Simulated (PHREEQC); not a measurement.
PHREEQC input (Pitzer model, pitzer.dat):

```
SOLUTION 1
  temp 25
  units mg/kgw
  pH 3.46
  Na 1720
  K 38.3
  Ca 67.3
  Mg 28.9
  Cl 864
  S(6) 2750 as SO4
END
```

Output (species under 1e-08 mol/kgw left out):

```
Initial solution 1.

-----------------------------Solution composition------------------------------

	Elements           Molality       Moles

	Ca                1.679e-03   1.679e-03
	Cl                2.437e-02   2.437e-02
	K                 9.796e-04   9.796e-04
	Mg                1.189e-03   1.189e-03
	Na                7.482e-02   7.482e-02
	S(6)              2.863e-02   2.863e-02

----------------------------Description of solution----------------------------

                                       pH  =   3.460
                                       pe  =   4.000
    Specific Conductance (µS/cm,  25°C)  = 8158
                        Density (g/cm³)  =   1.00171
                               Volume (L)  =   1.00375
                        Activity of water  =   0.998
                 Ionic strength (mol/kgw)  =   1.127e-01
                       Mass of water (kg)  =   1.000e+00
                 Total alkalinity (eq/kg)  =  -8.491e-04
                       Temperature (°C)  =  25.00
                  Electrical balance (eq)  =   7.570e-04
 Percent error, 100*(Cat-|An|)/(Cat+|An|)  =   0.46
                               Iterations  =   8
                         Gamma iterations  =   3
                      Osmotic coefficient  =   0.86349
                         Density of water  =   0.99704
                                  Total H  = 1.110133e+02
                                  Total O  = 5.562072e+01

----------------------------Distribution of species----------------------------

                                                    MacInnes  MacInnes
                                MacInnes       Log       Log       Log    mole V
   Species          Molality    Activity  Molality  Activity     Gamma  cm³/mol

   H+              4.688e-04   3.467e-04    -3.329    -3.460    -0.131      0.00
   H2O             5.551e+01   9.979e-01     1.744    -0.001     0.000     18.07
Ca            1.679e-03
   Ca+2            1.679e-03   3.781e-04    -2.775    -3.422    -0.647    -17.40
Cl            2.437e-02
   Cl-             2.437e-02   1.850e-02    -1.613    -1.733    -0.120     18.36
K             9.796e-04
   K+              9.796e-04   7.323e-04    -3.009    -3.135    -0.126      9.26
Mg            1.189e-03
   Mg+2            1.189e-03   3.207e-04    -2.925    -3.494    -0.569    -21.10
Na            7.482e-02
   Na+             7.482e-02   5.665e-02    -1.126    -1.247    -0.121     -1.07
S(6)          2.863e-02
   SO4-2           2.825e-02   8.808e-03    -1.549    -2.055    -0.506     15.93
   HSO4-           3.802e-04   2.909e-04    -3.420    -3.536    -0.116     40.55

------------------------------Saturation indices-------------------------------

  Phase               SI** log IAP   log K(298 K,   1 atm)

  Arcanite         -6.45     -8.33   -1.88  K2SO4
  Bischofite      -11.56     -6.96    4.59  MgCl2:6H2O
  Brucite         -13.69    -24.57  -10.88  Mg(OH)2
  Carnallite      -16.26    -11.83    4.42  KMgCl3:6H2O
  Epsomite         -3.71     -5.56   -1.85  MgSO4:7H2O
  Glaserite       -10.96    -14.76   -3.80  NaK3(SO4)2
  Glauberite       -4.68    -10.03   -5.35  Na2Ca(SO4)2
  Goergeyite       -6.35    -35.71  -29.37  K2Ca5(SO4)6H2O
  Gypsum           -0.88     -5.48   -4.60  CaSO4:2H2O
  H2O(g)           -1.50     -0.00    1.50  H2O
  Halite           -4.56     -2.98    1.58  NaCl
  Hexahydrite      -3.99     -5.55   -1.57  MgSO4:6H2O
  Kainite         -10.23    -10.42   -0.19  KMgClSO4:3H2O
  Kieserite        -5.28     -5.55   -0.27  MgSO4:H2O
  Leonhardite      -4.67     -5.55   -0.89  MgSO4:4H2O
  Leonite          -9.90    -13.88   -3.98  K2Mg(SO4)2:4H2O
  MgCl2_2H2O      -21.52     -6.96   14.56  MgCl2:2H2O
  MgCl2_4H2O      -13.94     -6.96    6.98  MgCl2:4H2O
  Mirabilite       -3.32     -4.56   -1.24  Na2SO4:10H2O
  Misenite        -49.42    -60.23  -10.81  K8H6(SO4)7
  Pentahydrite     -4.27     -5.55   -1.28  MgSO4:5H2O
  Polyhalite      -11.09    -24.83  -13.74  K2MgCa2(SO4)4:2H2O
  Portlandite     -19.30    -24.49   -5.19  Ca(OH)2
  Schoenite        -9.55    -13.88   -4.33  K2Mg(SO4)2:6H2O
  Sylvite          -5.77     -4.87    0.90  KCl
  Syngenite        -7.37    -13.80   -6.43  K2Ca(SO4)2:H2O
  Thenardite       -4.25     -4.55   -0.30  Na2SO4

**For a gas, SI = log10(fugacity). Fugacity = pressure * phi / 1 atm.
  For ideal gases, phi = 1.
```

Precipitation was switched off in this run. Rows of some solids may be left out of the saturation table. The pe isn't typed and stays at its default of 4, so the indices of metals, sulfur and redox gases mean little.
